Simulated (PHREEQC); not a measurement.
Predominance of Mn at 25 °C: total Mn 8e-07 mol/kgw, in an inert sodium salt; pH is set by adding NaOH or an inert acid, and the ionic strength runs from 0.010 to 0.15 mol/kgw over the map. No CO2 enters from the air. The second axis is pe, inside the stability field of water, with full redox equilibrium. Only these solids could form: Pyrochroite, Pyrolusite, Manganite, Hausmannite, Bixbyite.  Each point names the form that holds most of the Mn.

Equilibrium calculation in PHREEQC: ion-association model, wateq4f.dat.

Problem. Which form predominates at each of these points? (1) pH 13, pe 5 (Eh 0.30 V); (2) pH 12, pe 0 (Eh 0.00 V); (3) pH 1, pe 14 (Eh 0.83 V); (4) pH 13, pe 7 (Eh 0.41 V); (5) pH 13, pe -3 (Eh -0.18 V); (6) pH 13, pe -9 (Eh -0.53 V).

Solution. (1) Pyrolusite (solid); (2) Hausmannite (solid); (3) Mn+2; (4) Pyrolusite (solid); (5) Hausmannite (solid); (6) Pyrochroite (solid).

Phases and species missing from the database can't appear, and slow reactions may keep a real system off this map.
